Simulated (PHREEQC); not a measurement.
PHREEQC input (ion-association model, phreeqc.dat):

```
SOLUTION 1
  temp 26
  units mmol/kgw
  pH 7 charge
  Cl 28
  S(6) 0.395
  Cu(2) 0.33
  Na 0.13
END
```

Output (species under 1e-12 mol/kgw left out):

```
Initial solution 1.

-----------------------------Solution composition------------------------------

	Elements           Molality       Moles

	Cl                2.800e-02   2.800e-02
	Cu(2)             3.300e-04   3.300e-04
	Na                1.300e-04   1.300e-04
	S(6)              3.950e-04   3.950e-04

----------------------------Description of solution----------------------------

                                       pH  =   1.614      Charge balance
                                       pe  =   4.000
    Specific Conductance (µS/cm,  26°C)  = 10899
                        Density (g/cm³)  =   0.99735
                               Volume (L)  =   1.00374
                        Activity of water  =   0.999
                 Ionic strength (mol/kgw)  =   2.900e-02
                       Mass of water (kg)  =   1.000e+00
                 Total alkalinity (eq/kg)  =  -2.800e-02
                       Temperature (°C)  =  26.00
                  Electrical balance (eq)  =   3.256e-15
 Percent error, 100*(Cat-|An|)/(Cat+|An|)  =   0.00
                               Iterations  =  10
                                  Total H  = 1.110404e+02
                                  Total O  = 5.550780e+01

----------------------------Distribution of species----------------------------

                                               Log       Log       Log    mole V
   Species          Molality    Activity  Molality  Activity     Gamma  cm³/mol

   H+              2.776e-02   2.430e-02    -1.557    -1.614    -0.058      0.00
   H2O             5.551e+01   9.990e-01     1.744    -0.000     0.000     18.07
Cl            2.800e-02
   Cl-             2.799e-02   2.372e-02    -1.553    -1.625    -0.072     18.23
   CuCl+           1.358e-05   1.153e-05    -4.867    -4.938    -0.071      0.52
   CuCl2           1.475e-07   1.485e-07    -6.831    -6.828     0.003     32.16
   CuCl3-          1.498e-11   1.272e-11   -10.825   -10.896    -0.071     (0)
Cu(2)         3.300e-04
   Cu+2            3.134e-04   1.720e-04    -3.504    -3.765    -0.261    -26.24
   CuCl+           1.358e-05   1.153e-05    -4.867    -4.938    -0.071      0.52
   CuSO4           2.922e-06   2.942e-06    -5.534    -5.531     0.003     13.21
   CuCl2           1.475e-07   1.485e-07    -6.831    -6.828     0.003     32.16
   CuOH+           8.328e-11   7.071e-11   -10.079   -10.151    -0.071     (0)
   CuCl3-          1.498e-11   1.272e-11   -10.825   -10.896    -0.071     (0)
Na            1.300e-04
   Na+             1.299e-04   1.110e-04    -3.886    -3.955    -0.068     -1.23
   NaSO4-          5.432e-08   4.657e-08    -7.265    -7.332    -0.067     14.93
S(6)          3.950e-04
   HSO4-           2.360e-04   2.009e-04    -3.627    -3.697    -0.070     40.47
   SO4-2           1.560e-04   8.320e-05    -3.807    -4.080    -0.273     15.16
   CuSO4           2.922e-06   2.942e-06    -5.534    -5.531     0.003     13.21
   NaSO4-          5.432e-08   4.657e-08    -7.265    -7.332    -0.067     14.93

------------------------------Saturation indices-------------------------------

  Phase               SI** log IAP   log K(299 K,   1 atm)

  H2(g)           -11.28    -14.38   -3.10  H2
  H2O(g)           -1.48     -0.00    1.48  H2O
  Halite           -7.15     -5.58    1.57  NaCl
  O2(g)           -60.39    -63.29   -2.90  O2

**For a gas, SI = log10(fugacity). Fugacity = pressure * phi / 1 atm.
  For ideal gases, phi = 1.
```

No solid was allowed to form. Species that the database lacks are ignored. Rows of some solids may be left out of the saturation table. The pe isn't typed and stays at its default of 4, so the indices of metals, sulfur and redox gases mean little.
